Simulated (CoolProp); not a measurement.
A single-stage vapour-compression cycle with the fluid: evaporating at 269.15 K (dew point), condensing at 315.15 K (bubble point), superheat 0 K, subcooling 8 K, compressor efficiency 0.7, no pressure losses. The same conditions are run with several fluids, on thermodynamics alone (safety and materials aside).

The numbers come from the reference Helmholtz-energy equation of state of each fluid (R1123: Akasaka 2020; ammonia: Gao 2020; the fluoroketone C6F12O (FK-5-1-12): McLinden 2015; n-pentane: Thol 2019; R1234yf: Lemmon 2022; R236FA: Pan 2012) in CoolProp.

Rank R1123, ammonia, the fluoroketone C6F12O (FK-5-1-12), n-pentane, R1234yf, R236FA by cooling COP, highest first.

n-pentane (3.63), ammonia (3.51), R236FA (3.44), R1234yf (3.32), the fluoroketone C6F12O (FK-5-1-12) (3.16), R1123 (3.01)

| fluid | pressure ratio | discharge temperature (K) | refrigerating effect (kJ/kg) | volumetric capacity (kJ/m³) |
|---|---|---|---|---|
| R1123 | 3.29 | 336.4 | 116 | 4960 |
| ammonia | 4.46 | 414.3 | 1100 | 3280 |
| the fluoroketone C6F12O (FK-5-1-12) | 7.83 | 315.1 | 60.9 | 87.6 |
| n-pentane | 6.08 | 322.0 | 301 | 200 |
| R1234yf | 3.89 | 321.1 | 115 | 1770 |
| R236FA | 5.08 | 317.4 | 114 | 739 |

The compression ends wet for: the fluoroketone C6F12O (FK-5-1-12).
